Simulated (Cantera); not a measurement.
Cantera with NASA thermochemical tables; ideal gases at 1 bar, condensed phases pure. Values are per mole of reaction as written; species without (g) are pure solids or liquids, kept so even where they would boil at 1 bar.

6 SiO(g) + 6 NO₂(g) → 5 O₃(g) + 3 Si₂N₂O, with ΔH° = -1736.1 kJ and ΔS° = -1377.2 J/K at 300 K.

Task: How far is the shortcut ΔG° ≈ ΔH°(300 K) − T·ΔS°(300 K) from the full temperature-dependent value at 448, 598, 748, 898, 1048, 1198, 1348, 1498, 1648, 1798, 1948 K?

Result: 
| T (K) | shortcut (kJ) | full (kJ) | difference (kJ) | difference in log10 K |
|---|---|---|---|---|
| 448 | -1119.1 | -1119.8 | 0.8 | -0.09 |
| 598 | -912.5 | -917.2 | 4.8 | -0.42 |
| 748 | -705.9 | -718.3 | 12.4 | -0.87 |
| 898 | -499.3 | -522.4 | 23.1 | -1.34 |
| 1048 | -292.7 | -329.0 | 36.3 | -1.81 |
| 1198 | -86.1 | -137.8 | 51.7 | -2.25 |
| 1348 | 120.5 | 51.4 | 69.0 | -2.67 |
| 1498 | 327.1 | 238.9 | 88.2 | -3.07 |
| 1648 | 533.6 | 424.6 | 109.1 | -3.46 |
| 1798 | 740.2 | 608.5 | 131.8 | -3.83 |
| 1948 | 946.8 | 790.5 | 156.3 | -4.19 |
The shortcut ignores the heat-capacity change of the reaction.
